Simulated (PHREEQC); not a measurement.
PHREEQC input (ion-association model, wateq4f.dat):

```
SOLUTION 1
  temp 90
  units mol/kgw
  pH 7 charge
  S(-2) 0.098
  N(-3) 0.098
  Cl 0.1803
  Na 0.18
  Fe(2) 0.00015
END
```

Output (species under 1e-08 mol/kgw left out):

```
Initial solution 1.

-----------------------------Solution composition------------------------------

	Elements           Molality       Moles

	Cl                1.803e-01   1.803e-01
	Fe(2)             1.500e-04   1.500e-04
	N(-3)             9.800e-02   9.800e-02
	Na                1.800e-01   1.800e-01
	S(-2)             9.800e-02   9.800e-02

----------------------------Description of solution----------------------------

                                       pH  =   7.041      Charge balance
                                       pe  =   4.000
                        Activity of water  =   0.991
                 Ionic strength (mol/kgw)  =   2.627e-01
                       Mass of water (kg)  =   1.000e+00
                 Total alkalinity (eq/kg)  =   9.800e-02
                       Temperature (°C)  =  90.00
                  Electrical balance (eq)  =  -3.381e-17
 Percent error, 100*(Cat-|An|)/(Cat+|An|)  =  -0.00
                               Iterations  =   9
                                  Total H  = 1.115024e+02
                                  Total O  = 5.550622e+01

----------------------------Distribution of species----------------------------

                                               Log       Log       Log    mole V
   Species          Molality    Activity  Molality  Activity     Gamma  cm³/mol

   OH-             6.207e-06   4.042e-06    -5.207    -5.393    -0.186     (0)
   H+              1.190e-07   9.097e-08    -6.924    -7.041    -0.117      0.00
   H2O             5.551e+01   9.905e-01     1.744    -0.004     0.000     18.66
Cl            1.803e-01
   Cl-             1.803e-01   1.185e-01    -0.744    -0.926    -0.182     (0)
Fe(2)         1.500e-04
   Fe(HS)3-        1.347e-04   9.487e-05    -3.871    -4.023    -0.152     (0)
   Fe(HS)2         1.532e-05   1.627e-05    -4.815    -4.789     0.026     (0)
N(-3)         9.800e-02
   NH4+            8.269e-02   5.825e-02    -1.083    -1.235    -0.152     (0)
   NH3             1.531e-02   1.531e-02    -1.815    -1.815     0.000     (0)
Na            1.800e-01
   Na+             1.800e-01   1.254e-01    -0.745    -0.902    -0.157     (0)
S(-2)         9.800e-02
   HS-             8.223e-02   5.355e-02    -1.085    -1.271    -0.186     (0)
   H2S             1.533e-02   1.628e-02    -1.815    -1.788     0.026     (0)
   Fe(HS)3-        1.347e-04   9.487e-05    -3.871    -4.023    -0.152     (0)
   Fe(HS)2         1.532e-05   1.627e-05    -4.815    -4.789     0.026     (0)
   S-2             1.203e-05   2.750e-06    -4.920    -5.561    -0.641     (0)

------------------------------Saturation indices-------------------------------

  Phase               SI** log IAP   log K(363 K,   1 atm)

  FeS(ppt)         -1.51     -5.43   -3.92  FeS
  H2(g)           -22.08    -25.46   -3.38  H2
  H2O(g)           -0.13     -0.00    0.13  H2O
  H2S(g)           -0.19     -1.79   -1.60  H2S
  Halite           -3.53     -1.83    1.70  NaCl
  Mackinawite      -0.78     -5.43   -4.65  FeS
  NH3(g)           -2.51     -1.82    0.70  NH3
  O2(g)           -21.13    -24.24   -3.11  O2
  Pyrite           25.34      8.34  -17.00  FeS2
  Sulfur           16.43      2.44  -13.99  S

**For a gas, SI = log10(fugacity). Fugacity = pressure * phi / 1 atm.
  For ideal gases, phi = 1.
```

No solid was allowed to form. Away from 25 °C the constants follow the database's enthalpies or fits; those with neither stay at their 25 °C values. The polysulfide entries of wateq4f.dat were taken out for this run. Rows of some solids may be left out of the saturation table. The pe isn't typed and stays at its default of 4, so the indices of metals, sulfur and redox gases mean little. Solids whose constants lack an enthalpy keep their 25 °C log K in the table.
